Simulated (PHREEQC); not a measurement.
# Acid mine or pickling water (model solution)

Synthetic water in mmol/kgw, 20 °C, pH 2.4:

| constituent | mmol/kgw |
|---|---|
| Na | 48.7 |
| K | 0.931 |
| Ca | 5.87 |
| Mg | 20.7 |
| Cl | 34.9 |
| S(6) | 42.9 |
| Ba | 0.02 |

Valence states are taken as typed.

All values are PHREEQC results (Pitzer model, pitzer.dat), not measurements.

Each row changes one thing in this solution. This is a speciation only: nothing precipitates in the calculation.

```tsv
case	HSO4- (mol/kgw)	SI of Gypsum (CaSO4:2H2O)	SI of Epsomite (MgSO4:7H2O)
as made	0.00392	-0.33	-2.43
Ca from 5.87 to 17.6 mmol/kgw	0.00349	+0.10	-2.48
temperature from 20 to 25 °C at the same typed pH	0.00441	-0.35	-2.48
```

Some of these states are supersaturated (in Barite, Gypsum, for instance).
